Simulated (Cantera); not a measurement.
**Stirred combustor or abatement burner**

A perfectly stirred reactor is fed with C2H4 : O2 : N2 = 1 : 3.45 : 13 (molar parts), equivalence ratio 0.87, at 1.01 bar; it is adiabatic with a 525 K inlet, and is followed from long to short residence time, starting on the burning branch (τ in s: 0.024, 0.0091, 0.0035, 0.0013, 0.0005, 0.00019, 7.2e-05, 2.7e-05, 1e-05).

Cantera simulation using GRI-Mech 3.0 (53 species, 325 reactions); the numbers are that mechanism's predictions, not measurements. GRI-Mech 3.0 was tuned for natural gas; its chemistry of ethylene as a main component is partial and can be far from experiment.

```csv
τ (s),T (K),x C2H4,x O2,x CH2O,x CH2,x N2O,x HO2
0.024,2343,2.73e-6,0.0302,3.58e-7,1.74e-7,3.54e-7,2.40e-6
0.0091,2306,5.97e-6,0.0322,7.84e-7,3.87e-7,3.09e-7,2.59e-6
0.0035,2244,1.21e-5,0.0349,1.57e-6,7.70e-7,2.58e-7,3.21e-6
0.0013,2160,2.50e-5,0.0381,3.20e-6,1.47e-6,2.15e-7,4.68e-6
0.00050,2067,5.35e-5,0.0413,6.63e-6,2.76e-6,1.85e-7,7.16e-6
0.00019,1971,0.000127,0.0453,1.51e-5,5.48e-6,1.64e-7,1.12e-5
7.2e-5,1869,0.000364,0.0520,4.06e-5,1.23e-5,1.44e-7,2.03e-5
2.7e-5,1678,0.00233,0.0749,0.000210,3.83e-5,8.04e-8,9.37e-5
1.0e-5,525,0.0573,0.198,<1e-12,<1e-12,<1e-12,<1e-12
```
x: mole fraction; the columns are a selection and need not sum to one.
